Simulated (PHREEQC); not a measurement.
PHREEQC input (ion-association model, wateq4f.dat):

```
SOLUTION 1
  temp 25
  units mmol/kgw
  pH 7 charge
  S(6) 3.7
  Zn 3.7
  Cl 4.61
  Na 0.71
END
```

Output:

```
Initial solution 1.

-----------------------------Solution composition------------------------------

	Elements           Molality       Moles

	Cl                4.610e-03   4.610e-03
	Na                7.100e-04   7.100e-04
	S(6)              3.700e-03   3.700e-03
	Zn                3.700e-03   3.700e-03

----------------------------Description of solution----------------------------

                                       pH  =   2.517      Charge balance
                                       pe  =   4.000
                        Activity of water  =   1.000
                 Ionic strength (mol/kgw)  =   1.561e-02
                       Mass of water (kg)  =   1.000e+00
                 Total alkalinity (eq/kg)  =  -3.900e-03
                       Temperature (°C)  =  25.00
                  Electrical balance (eq)  =   1.952e-15
 Percent error, 100*(Cat-|An|)/(Cat+|An|)  =   0.00
                               Iterations  =   8
                                  Total H  = 1.110163e+02
                                  Total O  = 5.552102e+01

----------------------------Distribution of species----------------------------

                                               Log       Log       Log    mole V
   Species          Molality    Activity  Molality  Activity     Gamma  cm³/mol

   H+              3.388e-03   3.044e-03    -2.470    -2.517    -0.047      0.00
   OH-             3.738e-12   3.288e-12   -11.427   -11.483    -0.056     (0)
   H2O             5.551e+01   9.997e-01     1.744    -0.000     0.000     18.07
Cl            4.610e-03
   Cl-             4.587e-03   4.037e-03    -2.338    -2.394    -0.055     (0)
   ZnCl+           2.306e-05   2.033e-05    -4.637    -4.692    -0.055     (0)
   ZnCl2           8.561e-08   8.592e-08    -7.067    -7.066     0.002     (0)
   ZnCl3-          4.414e-10   3.891e-10    -9.355    -9.410    -0.055     (0)
   ZnOHCl          8.183e-11   8.212e-11   -10.087   -10.086     0.002     (0)
   ZnCl4-2         1.281e-12   7.873e-13   -11.892   -12.104    -0.211     (0)
H(0)          1.307e-16
   H2              6.537e-17   6.561e-17   -16.185   -16.183     0.002     (0)
Na            7.100e-04
   Na+             7.046e-04   6.229e-04    -3.152    -3.206    -0.054     (0)
   NaSO4-          5.375e-06   4.767e-06    -5.270    -5.322    -0.052     (0)
O(0)          0.000e+00
   O2              0.000e+00   0.000e+00   -60.016   -60.014     0.002     (0)
S(6)          3.700e-03
   SO4-2           2.488e-03   1.527e-03    -2.604    -2.816    -0.212     (0)
   ZnSO4           6.673e-04   6.697e-04    -3.176    -3.174     0.002     (0)
   HSO4-           5.115e-04   4.519e-04    -3.291    -3.345    -0.054     (0)
   Zn(SO4)2-2      1.370e-05   8.312e-06    -4.863    -5.080    -0.217     (0)
   NaSO4-          5.375e-06   4.767e-06    -5.270    -5.322    -0.052     (0)
Zn            3.700e-03
   Zn+2            2.996e-03   1.871e-03    -2.523    -2.728    -0.205     (0)
   ZnSO4           6.673e-04   6.697e-04    -3.176    -3.174     0.002     (0)
   ZnCl+           2.306e-05   2.033e-05    -4.637    -4.692    -0.055     (0)
   Zn(SO4)2-2      1.370e-05   8.312e-06    -4.863    -5.080    -0.217     (0)
   ZnCl2           8.561e-08   8.592e-08    -7.067    -7.066     0.002     (0)
   ZnOH+           7.633e-10   6.736e-10    -9.117    -9.172    -0.054     (0)
   ZnCl3-          4.414e-10   3.891e-10    -9.355    -9.410    -0.055     (0)
   ZnOHCl          8.183e-11   8.212e-11   -10.087   -10.086     0.002     (0)
   ZnCl4-2         1.281e-12   7.873e-13   -11.892   -12.104    -0.211     (0)
   Zn(OH)2         2.531e-15   2.540e-15   -14.597   -14.595     0.002     (0)
   Zn(OH)3-        2.989e-24   2.638e-24   -23.524   -23.579    -0.054     (0)
   Zn(OH)4-2       2.263e-34   1.373e-34   -33.645   -33.862    -0.217     (0)

------------------------------Saturation indices-------------------------------

  Phase               SI** log IAP   log K(298 K,   1 atm)

  Bianchite        -3.78     -5.54   -1.76  ZnSO4:6H2O
  Goslarite        -3.58     -5.54   -1.96  ZnSO4:7H2O
  H2(g)           -13.03    -16.18   -3.15  H2
  H2O(g)           -1.51     -0.00    1.51  H2O
  Halite           -7.18     -5.60    1.58  NaCl
  Mirabilite       -8.11     -9.23   -1.11  Na2SO4:10H2O
  O2(g)           -57.12    -60.01   -2.89  O2
  Thenardite       -9.05     -9.23   -0.18  Na2SO4
  Zincite(c)       -8.84      2.30   11.14  ZnO
  Zincosite        -8.55     -5.54    3.01  ZnSO4
  Zn(OH)2-a       -10.15      2.30   12.45  Zn(OH)2
  Zn(OH)2-b        -9.45      2.30   11.75  Zn(OH)2
  Zn(OH)2-c        -9.90      2.30   12.20  Zn(OH)2
  Zn(OH)2-e        -9.20      2.30   11.50  Zn(OH)2
  Zn(OH)2-g        -9.41      2.30   11.71  Zn(OH)2
  Zn2(OH)2SO4     -10.74     -3.24    7.50  Zn2(OH)2SO4
  Zn2(OH)3Cl      -15.50     -0.30   15.20  Zn2(OH)3Cl
  Zn3O(SO4)2      -27.80     -8.78   19.02  ZnO:2ZnSO4
  Zn4(OH)6SO4     -27.03      1.37   28.40  Zn4(OH)6SO4
  Zn5(OH)8Cl2     -36.80      1.70   38.50  Zn5(OH)8Cl2
  ZnCl2           -14.55     -7.52    7.03  ZnCl2
  ZnMetal         -36.48    -10.73   25.76  Zn
  ZnO(a)           -9.01      2.30   11.31  ZnO
  ZnSO4:H2O        -4.97     -5.54   -0.57  ZnSO4:H2O

**For a gas, SI = log10(fugacity). Fugacity = pressure * phi / 1 atm.
  For ideal gases, phi = 1.
```

This is a speciation only: nothing precipitates in the calculation. Rows of some solids may be left out of the saturation table. The pe isn't typed and stays at its default of 4, so the indices of metals, sulfur and redox gases mean little.
